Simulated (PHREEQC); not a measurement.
Part of a PHREEQC output (ion-association model, phreeqc.dat) (species under 1e-09 mol/kgw left out):

```
Initial solution 1.

-----------------------------Solution composition------------------------------

	Elements           Molality       Moles

	C(4)              9.200e-04   9.200e-04
	N(-3)             9.200e-04   9.200e-04

----------------------------Description of solution----------------------------

                                       pH  =   7.773      Charge balance
                                       pe  =   4.000
    Specific Conductance (µS/cm,  25°C)  = 103
                        Density (g/cm³)  =   0.99708
                               Volume (L)  =   1.00301
                        Activity of water  =   1.000
                 Ionic strength (mol/kgw)  =   8.936e-04
                       Mass of water (kg)  =   1.000e+00
                 Total alkalinity (eq/kg)  =   9.200e-04
                       Total CO2 (mol/kg)  =   9.200e-04
                       Temperature (°C)  =  25.00
                  Electrical balance (eq)  =  -3.134e-18
 Percent error, 100*(Cat-|An|)/(Cat+|An|)  =  -0.00
                               Iterations  =   5
                                  Total H  = 1.110170e+02
                                  Total O  = 5.550894e+01

----------------------------Distribution of species----------------------------

                                               Log       Log       Log    mole V
   Species          Molality    Activity  Molality  Activity     Gamma  cm³/mol

   OH-             6.212e-07   6.005e-07    -6.207    -6.221    -0.015     -4.11
   H+              1.741e-08   1.685e-08    -7.759    -7.773    -0.014      0.00
   H2O             5.551e+01   1.000e+00     1.744    -0.000     0.000     18.07
C(4)          9.200e-04
   HCO3-           8.849e-04   8.558e-04    -3.053    -3.068    -0.014     24.68
   CO2             3.243e-05   3.243e-05    -4.489    -4.489     0.000     34.43
   CO3-2           2.721e-06   2.381e-06    -5.565    -5.623    -0.058     -5.28
N(-3)         9.200e-04
   NH4+            8.909e-04   8.609e-04    -3.050    -3.065    -0.015     17.96
   NH3             2.910e-05   2.911e-05    -4.536    -4.536     0.000     24.42

------------------------------Saturation indices-------------------------------

  Phase               SI** log IAP   log K(298 K,   1 atm)

  CO2(g)           -3.02     -4.49   -1.47  CO2
  H2(g)           -23.60    -26.70   -3.10  H2
  H2O(g)           -1.50     -0.00    1.50  H2O
  NH3(g)           -6.33     -4.54    1.80  NH3
  O2(g)           -36.09    -38.99   -2.89  O2

**For a gas, SI = log10(fugacity). Fugacity = pressure * phi / 1 atm.
  For ideal gases, phi = 1.
```

Q: What share of the C does its main species hold, and what mean charge does dissolved C carry?

A: HCO3- holds 96 % of the C; over all its species the charge per C is -0.97.

This is a speciation only: nothing precipitates in the calculation. Rows of some solids may be left out of the saturation table. The pe isn't typed and stays at its default of 4, so the indices of metals, sulfur and redox gases mean little.
